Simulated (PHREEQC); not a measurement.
PHREEQC input (Pitzer model, pitzer.dat):

```
SOLUTION 1
  temp 35
  units mol/kgw
  pH 7 charge
  Cl 1.317
  Na 0.93
  Ca 0.16
  Li 0.067
END
```

Output (species under 1e-12 mol/kgw left out):

```
Initial solution 1.

-----------------------------Solution composition------------------------------

	Elements           Molality       Moles

	Ca                1.600e-01   1.600e-01
	Cl                1.317e+00   1.317e+00
	Li                6.700e-02   6.700e-02
	Na                9.300e-01   9.300e-01

----------------------------Description of solution----------------------------

                                       pH  =   6.624      Charge balance
                                       pe  =   4.000
    Specific Conductance (µS/cm,  35°C)  = 113668
                        Density (g/cm³)  =   1.04448
                               Volume (L)  =   1.02917
                        Activity of water  =   0.958
                 Ionic strength (mol/kgw)  =   1.477e+00
                       Mass of water (kg)  =   1.000e+00
                 Total alkalinity (eq/kg)  =   1.665e-16
                       Temperature (°C)  =  35.00
                  Electrical balance (eq)  =  -4.145e-15
 Percent error, 100*(Cat-|An|)/(Cat+|An|)  =  -0.00
                               Iterations  =   6
                         Gamma iterations  =   4
                      Osmotic coefficient  =   0.96381
                         Density of water  =   0.99403
                                  Total H  = 1.110124e+02
                                  Total O  = 5.550622e+01

----------------------------Distribution of species----------------------------

                                                    MacInnes  MacInnes
                                MacInnes       Log       Log       Log    mole V
   Species          Molality    Activity  Molality  Activity     Gamma  cm³/mol

   OH-             2.290e-07   8.427e-08    -6.640    -7.074    -0.434     -1.01
   H+              2.290e-07   2.377e-07    -6.640    -6.624     0.016      0.00
   H2O             5.551e+01   9.580e-01     1.744    -0.019     0.000     18.12
Ca            1.600e-01
   Ca+2            1.600e-01   4.430e-02    -0.796    -1.354    -0.558    -15.96
Cl            1.317e+00
   Cl-             1.317e+00   7.746e-01     0.120    -0.111    -0.230     19.37
Li            6.700e-02
   Li+             6.700e-02   6.014e-02    -1.174    -1.221    -0.047     -0.57
Na            9.300e-01
   Na+             9.300e-01   7.061e-01    -0.032    -0.151    -0.120      0.27

------------------------------Saturation indices-------------------------------

  Phase               SI** log IAP   log K(308 K,   1 atm)

  H2O(g)           -1.27     -0.02    1.26  H2O
  Halite           -1.86     -0.26    1.60  NaCl
  Portlandite     -10.31    -15.50   -5.19  Ca(OH)2

**For a gas, SI = log10(fugacity). Fugacity = pressure * phi / 1 atm.
  For ideal gases, phi = 1.
```

No solid was allowed to form. Species that the database lacks are ignored. Rows of some solids may be left out of the saturation table. The pe isn't typed and stays at its default of 4, so the indices of metals, sulfur and redox gases mean little. Solids whose constants lack an enthalpy keep their 25 °C log K in the table.
